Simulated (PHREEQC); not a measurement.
Part of a PHREEQC output (ion-association model, phreeqc.dat) (species under 1e-09 mol/kgw left out):

```
Initial solution 1.

-----------------------------Solution composition------------------------------

	Elements           Molality       Moles

	Ca                4.500e-03   4.500e-03
	Cl                9.000e-03   9.000e-03
	Na                3.800e-04   3.800e-04
	S(6)              1.900e-04   1.900e-04
	Si                9.300e-04   9.300e-04

----------------------------Description of solution----------------------------

                                       pH  =   6.413      Charge balance
                                       pe  =   4.000
    Specific Conductance (µS/cm,  25°C)  = 1120
                        Density (g/cm³)  =   0.99752
                               Volume (L)  =   1.00310
                        Activity of water  =   1.000
                 Ionic strength (mol/kgw)  =   1.389e-02
                       Mass of water (kg)  =   1.000e+00
                 Total alkalinity (eq/kg)  =  -2.114e-17
                       Temperature (°C)  =  25.00
                  Electrical balance (eq)  =   1.234e-16
 Percent error, 100*(Cat-|An|)/(Cat+|An|)  =   0.00
                               Iterations  =   4
                                  Total H  = 1.110162e+02
                                  Total O  = 5.551070e+01

----------------------------Distribution of species----------------------------

                                               Log       Log       Log    mole V
   Species          Molality    Activity  Molality  Activity     Gamma  cm³/mol

   H+              4.282e-07   3.864e-07    -6.368    -6.413    -0.045      0.00
   OH-             2.958e-08   2.619e-08    -7.529    -7.582    -0.053     -4.01
   H2O             5.551e+01   9.997e-01     1.744    -0.000     0.000     18.07
Ca            4.500e-03
   Ca+2            4.455e-03   2.816e-03    -2.351    -2.550    -0.199    -17.88
   CaSO4           4.531e-05   4.546e-05    -4.344    -4.342     0.001      7.50
   CaOH+           1.362e-09   1.209e-09    -8.866    -8.917    -0.052     (0)
Cl            9.000e-03
   Cl-             9.000e-03   7.976e-03    -2.046    -2.098    -0.052     18.16
Na            3.800e-04
   Na+             3.798e-04   3.379e-04    -3.420    -3.471    -0.051     -1.35
   NaSO4-          1.724e-07   1.537e-07    -6.764    -6.813    -0.050     14.48
S(6)          1.900e-04
   SO4-2           1.445e-04   9.076e-05    -3.840    -4.042    -0.202     14.84
   CaSO4           4.531e-05   4.546e-05    -4.344    -4.342     0.001      7.50
   NaSO4-          1.724e-07   1.537e-07    -6.764    -6.813    -0.050     14.48
   HSO4-           3.840e-09   3.410e-09    -8.416    -8.467    -0.052     40.36
Si            9.300e-04
   H4SiO4          9.296e-04   9.326e-04    -3.032    -3.030     0.001     52.08
   H3SiO4-         4.012e-07   3.559e-07    -6.397    -6.449    -0.052     28.06

------------------------------Saturation indices-------------------------------

  Phase               SI** log IAP   log K(298 K,   1 atm)

  Chalcedony        0.52     -3.03   -3.55  SiO2
  Gypsum           -2.01     -6.59   -4.58  CaSO4:2H2O
  H2(g)           -20.87    -23.98   -3.10  H2
  H2O(g)           -1.50     -0.00    1.50  H2O
  Halite           -7.14     -5.57    1.57  NaCl
  O2(g)           -41.54    -44.43   -2.89  O2
  Quartz            0.95     -3.03   -3.98  SiO2
  SiO2(a)          -0.32     -3.03   -2.71  SiO2

**For a gas, SI = log10(fugacity). Fugacity = pressure * phi / 1 atm.
  For ideal gases, phi = 1.
```

Question: What share of the Ca does its main species hold, and what mean charge does dissolved Ca carry?

Answer: Ca+2 holds 99 % of the Ca; over all its species the charge per Ca is 1.98.

No solid was allowed to form. Examples of supersaturated solids here: Quartz (slow to form), Chalcedony (slow to form). Others may be too. Rows of some solids may be left out of the saturation table. The pe isn't typed and stays at its default of 4, so the indices of metals, sulfur and redox gases mean little.
